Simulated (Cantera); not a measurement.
Cantera run:

```python
import numpy as np
import cantera as ct

gas_names = """
    C CCL CCL2 CCL3 CCL4 CH CHCL CHCL3 CH2 CH2CL2 CH3 CH3CL CH4 C2 C2CL2 C2CL4 C2CL6 C2H C2HCL
    C2H2,acetylene C2H2,vinylidene C2H3,vinyl C2H4 C2H5 C2H6 C3 C3H3,propargyl C3H4,allene C3H4,propyne
    C3H4,cyclo- C3H5,allyl C3H6,propylene C3H6,cyclo- C3H7,n-propyl C3H7,i-propyl C3H8 C4 C4H2
    C4H4,1,3-cyclo- C4H6,butadiene C4H6,2-butyne C4H6,cyclo- C4H8,1-butene C4H8,cis2-buten
    C4H8,tr2-butene C4H8,isobutene C4H8,cyclo- C4H9,n-butyl C4H9,i-butyl C4H9,s-butyl C4H9,t-butyl
    C4H10,isobutane C4H10,n-butane C5 C5H6,1,3cyclo- C5H8,cyclo- C5H10,1-pentene C5H10,cyclo-
    C5H11,pentyl C5H11,t-pentyl C5H12,n-pentane C5H12,i-pentane CH3C(CH3)2CH3 C6H2 C6H5,phenyl C6H6
    C6H10,cyclo- C6H12,1-hexene C6H12,cyclo- C6H13,n-hexyl C7H7,benzyl C7H8 C7H14,1-heptene
    C7H15,n-heptyl C7H16,n-heptane C8H8,styrene C8H10,ethylbenz C8H16,1-octene C8H17,n-octyl
    C8H18,isooctane C8H18,n-octane C9H19,n-nonyl C10H8,naphthale C10H21,n-decyl C12H9,o-bipheny
    C12H10,bipheny CL CL2 H HCL H2
""".split()
cond_names = """
    C(gr) C6H6(L) C7H8(L) C8H18(L),n-octa
""".split()


def load(file, names, dense=False):
    # The tables refer to 1 bar. Condensed volumes are neglected.
    table = {s.name: s for s in ct.Species.list_from_file(file)}
    out = []
    for n in names:
        d = dict(table[n].input_data)
        d["thermo"] = dict(d["thermo"], **{"reference-pressure": 1e5})
        if dense:
            d["equation-of-state"] = {"model": "constant-volume", "density": "1e6 g/cm^3"}
        out.append(ct.Species.from_dict(d))
    return out


gas = ct.Solution(thermo="ideal-gas", species=load("nasa_gas.yaml", gas_names))
cond = {s.name: ct.Solution(thermo="fixed-stoichiometry", species=[s], name=s.name)
        for s in load("nasa_condensed.yaml", cond_names, dense=True)}
atoms = {
    'CCl4': {'C': 1, 'CL': 4},
    'HCl': {'H': 1, 'CL': 1},
    'H2': {'H': 2},
    'CH4': {'C': 1, 'H': 4},
}
top_T = {'C(gr)': 4500}  # K; cautious upper limits of use, not melting points


def equilibrate(T, P, feed):
    n = {}
    for name, mol in feed.items():
        for a, k in atoms[name].items():
            n[a] = n.get(a, 0.0) + k * mol
    gas.TPX = T, P, n
    mass = sum(n.values()) * gas.mean_molecular_weight
    gas.equilibrate("TP")
    valid = [c for c in cond.values() if c.min_temp <= T <= top_T.get(c.name, c.max_temp)]
    mix = ct.Mixture([(gas, mass / gas.mean_molecular_weight)] + [(c, 0.0) for c in valid])
    mix.T, mix.P = T, P
    mix.equilibrate("TP", solver="vcs", rtol=1e-11, max_steps=5000)
    return mix


results = []
feed = {'CCl4': 1, 'HCl': 0.014, 'H2': 0.2, 'CH4': 0.11}  # mol
P = 3.6  # Pa
for T in [1625, 1675, 1725, 1775, 1825, 1875, 1925, 1975, 2025, 2075, 2125, 2175]:
    mix = equilibrate(T, P, feed)
    results.append((T, P, feed, dict(zip(mix.species_names, mix.species_moles))))
    x = sorted(zip(gas.X, gas.species_names), reverse=True)
    print(f"T = {T:g} K  P = {P:g} Pa  gas = {mix.phase_moles(0):.4g} mol")
    print("   x: " + "  ".join(f"{s} {v:.3e}" for v, s in x if v > 1e-06))
    print("   condensed (mol): " + ("  ".join(f"{mix.phase(i).name} {mix.phase_moles(i):.4g}"
          for i in range(1, mix.n_phases) if mix.phase_moles(i) > 1e-12) or "none"))
```

Result:

```
T = 1625 K  P = 3.6 Pa  gas = 4.009 mol
   x: CL 7.856e-01  HCL 2.130e-01  CL2 1.374e-03  H 2.952e-05  H2 6.302e-06
   condensed (mol): C(gr) 1.11
T = 1675 K  P = 3.6 Pa  gas = 4.011 mol
   x: CL 7.863e-01  HCL 2.128e-01  CL2 7.878e-04  H 7.911e-05  H2 1.671e-05
   condensed (mol): C(gr) 1.11
T = 1725 K  P = 3.6 Pa  gas = 4.013 mol
   x: CL 7.868e-01  HCL 2.125e-01  CL2 4.659e-04  H 2.004e-04  H2 4.192e-05
   condensed (mol): C(gr) 1.11
T = 1775 K  P = 3.6 Pa  gas = 4.015 mol
   x: CL 7.871e-01  HCL 2.120e-01  H 4.816e-04  CL2 2.836e-04  H2 9.966e-05
   condensed (mol): C(gr) 1.11
T = 1825 K  P = 3.6 Pa  gas = 4.019 mol
   x: CL 7.875e-01  HCL 2.110e-01  H 1.101e-03  H2 2.249e-04  CL2 1.774e-04
   condensed (mol): C(gr) 1.11
T = 1875 K  P = 3.6 Pa  gas = 4.025 mol
   x: CL 7.882e-01  HCL 2.088e-01  H 2.394e-03  H2 4.803e-04  CL2 1.138e-04
   condensed (mol): C(gr) 1.11
T = 1925 K  P = 3.6 Pa  gas = 4.038 mol
   x: CL 7.894e-01  HCL 2.046e-01  H 4.950e-03  H2 9.650e-04  CL2 7.475e-05
   condensed (mol): C(gr) 1.11
T = 1975 K  P = 3.6 Pa  gas = 4.06 mol
   x: CL 7.914e-01  HCL 1.970e-01  H 9.675e-03  H2 1.800e-03  CL2 5.027e-05  C2H2,acetylene 1.169e-06
   condensed (mol): C(gr) 1.11
T = 2025 K  P = 3.6 Pa  gas = 4.099 mol
   x: CL 7.947e-01  HCL 1.845e-01  H 1.774e-02  H2 3.057e-03  CL2 3.458e-05  C2H2,acetylene 2.766e-06  C 1.440e-06  C3 1.414e-06
   condensed (mol): C(gr) 1.11
T = 2075 K  P = 3.6 Pa  gas = 4.159 mol
   x: CL 7.992e-01  HCL 1.659e-01  H 3.019e-02  H2 4.625e-03  CL2 2.430e-05  C2H2,acetylene 5.738e-06  C3 4.561e-06  C 4.013e-06  C2HCL 1.027e-06
   condensed (mol): C(gr) 1.11
T = 2125 K  P = 3.6 Pa  gas = 4.241 mol
   x: CL 8.047e-01  HCL 1.418e-01  H 4.735e-02  H2 6.120e-03  CL2 1.740e-05  C3 1.390e-05  C 1.066e-05  C2H2,acetylene 1.026e-05  C2H 2.213e-06  C2HCL 1.330e-06  C2 1.199e-06
   condensed (mol): C(gr) 1.11
T = 2175 K  P = 3.6 Pa  gas = 4.341 mol
   x: CL 8.102e-01  HCL 1.144e-01  H 6.821e-02  H2 7.029e-03  C3 4.020e-05  C 2.705e-05  C2H2,acetylene 1.569e-05  CL2 1.266e-05  C2H 4.914e-06  C2 3.495e-06  C2HCL 1.596e-06
   condensed (mol): C(gr) 1.109
```

Cantera equilibrium calculation (NASA polynomials, part measured and part estimated; ideal gas, pure solids and liquids).
